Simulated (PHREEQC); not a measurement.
KOH is added in steps, without added water, to 1 kg of water holding 0.045 mol H2S, 0.00014 mol HCl and 0.033 mol NaAsO2, at 41 °C. No oxygen is let in. The system is closed to CO2. Only these solids could form: Arsenolite, As2S3(am), Halite.

Base run: PHREEQC, ion-association model, wateq4f.dat. Each further column changes one thing. The table gives pH.

| KOH added (mol) | base | temperature from 41 to 10 °C | NaAsO2 left out | diluted 2-fold with water |
|---|---|---|---|---|
| 0 | 9.88 | 10.58 | 3.74 | 9.75 |
| 0.001625 | 10.28 | 10.73 | 5.28 | 10.29 |
| 0.002437 | 10.43 | 10.88 | 5.47 | 10.45 |
| 0.004063 | 10.63 | 11.09 | 5.71 | 10.67 |
| 0.004875 | 10.71 | 11.17 | … | 10.75 |
| 0.0065 | 10.83 | 11.30 | … | 10.88 |
| 0.008125 | 10.93 | 11.41 | 6.05 | 10.98 |
| 0.008937 | 10.97 | 11.46 | 6.10 | 11.03 |
| 0.01056 | 11.05 | 11.54 | … | 11.10 |
| 0.01137 | 11.08 | 11.58 | 6.23 | 11.14 |
| 0.013 | 11.14 | 11.65 | 6.31 | 11.20 |

Question: Some entries are withheld; supply them.

Answer: 
- 0.004875, NaAsO2 left out: 5.80
- 0.0065, NaAsO2 left out: 5.94
- 0.01056, NaAsO2 left out: 6.19

The polysulfide entries of wateq4f.dat were taken out for this run. Away from 25 °C the constants follow the database's enthalpies or fits; those with neither stay at their 25 °C values.
